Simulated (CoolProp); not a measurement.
Saturation properties of CF3OCH3 (HFE-143m).

Computed with CoolProp (reference Helmholtz-energy equation of state, Akasaka 2012).

| T (K) | p (MPa) | liquid density (kg/m³) | vapour density (kg/m³) | enthalpy of vaporisation (kJ/kg) | liquid cp (kJ/(kg K)) |
|---|---|---|---|---|---|
| 296.9 | 0.5536 | 1096 | 26.45 | 179.0 | 1.470 |
| 300.2 | 0.6095 | 1085 | 29.14 | 176.1 | 1.483 |
| 303.5 | 0.6696 | 1074 | 32.06 | 173.1 | 1.496 |
| 306.9 | 0.7360 | 1062 | 35.33 | 169.9 | 1.511 |
| 310.2 | 0.8051 | 1050 | 38.76 | 166.8 | 1.527 |
| 313.5 | 0.8789 | 1038 | 42.48 | 163.5 | 1.544 |
| 316.8 | 0.9576 | 1025 | 46.52 | 160.1 | 1.563 |
| 320.1 | 1.042 | 1013 | 50.90 | 156.6 | 1.583 |
| 323.5 | 1.134 | 999.0 | 55.80 | 152.9 | 1.606 |
| 326.8 | 1.229 | 985.3 | 60.98 | 149.1 | 1.631 |
| 330.1 | 1.329 | 971.1 | 66.61 | 145.2 | 1.658 |
| 333.4 | 1.436 | 956.4 | 72.76 | 141.2 | 1.689 |

It boils at 249.6 K under 1 atm.
